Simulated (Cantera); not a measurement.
Feed: 1 mol Si, 8.8 mol HBr, at 1473 K and 10.0 Torr.

Equilibrium computed with Cantera from the NASA thermochemical tables; the gas is ideal and each condensed phase is pure. Candidate condensed phases: Br2, Si; 19 gas species. The tables' values for SiBr3 are old estimates; treat these amounts as uncertain. Kinetics and transport are ignored.

Base state: HBr 0.703, H2 0.159, SiBr2 0.0788, SiBr4 0.0268, Br 0.0216, SiBr3 0.0101, SiHBr3 0.000355, Br2 9.29e-5 (mole fractions); condensed: gas only.

### Question
What changes in the equilibrium state with this change: temperature from 1473 K to 1273 K?

### Answer
| species | before | after |
|---|---|---|
| HBr | 0.703 | 0.640 |
| H2 | 0.159 | 0.233 |
| SiBr4 | 0.0268 | 0.103 |
| Br | 0.0216 | 0.00226 |
| SiBr2 | 0.0788 | 0.0160 |
| SiBr3 | 0.0101 | 0.00590 |
| H | 4.37e-5 | 2.98e-6 |
| Br2 | 9.29e-5 | 1.30e-5 |
| SiHBr3 | 0.000355 | 0.000909 |
